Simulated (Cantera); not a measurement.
Cantera run:

```python
import numpy as np
import cantera as ct

gas_names = """
    H2 HCL H K
""".split()
cond_names = """
    KCL(s) KCL(L) K(cr) K(L)
""".split()


def load(file, names, dense=False):
    # The tables refer to 1 bar. Condensed volumes are neglected.
    table = {s.name: s for s in ct.Species.list_from_file(file)}
    out = []
    for n in names:
        d = dict(table[n].input_data)
        d["thermo"] = dict(d["thermo"], **{"reference-pressure": 1e5})
        if dense:
            d["equation-of-state"] = {"model": "constant-volume", "density": "1e6 g/cm^3"}
        out.append(ct.Species.from_dict(d))
    return out


species = {s.name: s for s in load("nasa_gas.yaml", gas_names) + load("nasa_condensed.yaml", cond_names)}
# Each term lists the table entries of one substance; the one whose range holds T is used.
reactions = {
    '2 KCl + H2(g) = 2 HCl(g) + 2 K':
        [(-2, ['KCL(s)', 'KCL(L)']), (-1, ['H2']), (2, ['HCL']), (2, ['K(cr)', 'K(L)'])],
    'KCl + H(g) = HCl(g) + K(g)':
        [(-1, ['KCL(s)', 'KCL(L)']), (-1, ['H']), (1, ['HCL']), (1, ['K'])],
}


def pick(names, T):
    return next(species[n] for n in names if species[n].thermo.min_temp <= T <= species[n].thermo.max_temp)


results = []
for label, terms in reactions.items():
    print(label)
    print("     T/K   dH/kJ  dS/(J/K)   dG/kJ   log10 K")
    for T in [473, 498, 523, 548, 573, 598, 623, 648, 673, 698, 723]:
        used = [(nu, pick(names, T)) for nu, names in terms]
        dH = sum(nu * s.thermo.h(T) for nu, s in used) / 1e6
        dS = sum(nu * s.thermo.s(T) for nu, s in used) / 1e3
        dG = dH - T * dS / 1e3
        logK = -dG * 1e6 / (ct.gas_constant * T * np.log(10))
        results.append((label, T, dH, dS, dG, logK, [s.name for _, s in used]))
        print(f"{T:8g} {dH:8.1f} {dS:8.1f} {dG:8.1f} {logK:8.2f}")
```

Output:

```
2 KCl + H2(g) = 2 HCl(g) + 2 K
     T/K   dH/kJ  dS/(J/K)   dG/kJ   log10 K
     473    691.0    214.8    589.4   -65.08
     498    690.5    213.9    584.0   -61.26
     523    690.0    212.9    578.7   -57.79
     548    689.5    212.0    573.4   -54.65
     573    689.0    211.1    568.1   -51.78
     598    688.5    210.1    562.8   -49.16
     623    687.9    209.2    557.6   -46.75
     648    687.3    208.3    552.4   -44.52
     673    686.7    207.3    547.2   -42.47
     698    686.1    206.4    542.0   -40.56
     723    685.4    205.5    536.8   -38.78
KCl + H(g) = HCl(g) + K(g)
     T/K   dH/kJ  dS/(J/K)   dG/kJ   log10 K
     473    211.2    139.1    145.5   -16.06
     498    210.6    137.8    142.0   -14.89
     523    210.0    136.5    138.6   -13.84
     548    209.3    135.3    135.2   -12.88
     573    208.7    134.1    131.8   -12.01
     598    208.0    133.0    128.5   -11.22
     623    207.3    131.9    125.2   -10.49
     648    206.7    130.8    121.9    -9.82
     673    206.0    129.8    118.6    -9.21
     698    205.3    128.8    115.4    -8.63
     723    204.6    127.8    112.2    -8.10
```

Standard-state values (1 bar) from the NASA 1993 polynomials, evaluated with Cantera. Condensed species are held in their standard states even where they would react or evaporate.
